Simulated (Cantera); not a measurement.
Charge: 1 mol SiC, 2.8 mol CO₂, 930 mol N₂, at 1598 K and 105 Torr.

Equilibrium computed with Cantera from the NASA thermochemical tables; the gas is ideal and each condensed phase is pure. Candidate condensed phases: C, Si, SiC, SiO₂, Si₂N₂O, Si₃N₄; 34 gas species. The tables hold silica as quartz up to 1696 K and as liquid above; real silica turns to tridymite and cristobalite and melts near 1996 K. Rates play no part.

Base state: N₂ 0.996, CO 0.00407, SiO 0.000215 (mole fractions); condensed: SiO₂(β-quartz).

Q: What changes in the equilibrium state with this change: temperature from 1598 K to 2123.15 K?

A: 
```csv
species,before,after
N₂,0.996,0.995
CO,0.00407,0.00329
SiO,0.000215,0.00106
NO,<1e-9,5.66e-5
CO₂,1.10e-6,0.000775
"SiO₂(β-quartz), mol",0.799,0
```

Q: What changes in the equilibrium state with this change: temperature from 1598 K to 1350 K?

A: 
| species | before | after |
|---|---|---|
| N₂ | 0.996 | 0.996 |
| CO | 0.00407 | 0.00407 |
| SiO | 0.000215 | 3.47e-7 |
| SiO₂(β-quartz), mol | 0.799 | 0.866 |
| Si₂N₂O(s), mol | 0 | 0.0667 |
N₂ is the only nitrogen source here; it is nearly inert below about 1500 K, so the nitride shown seldom forms there in practice. Mutual solubility and eutectic melting of coexisting phases are not modelled.
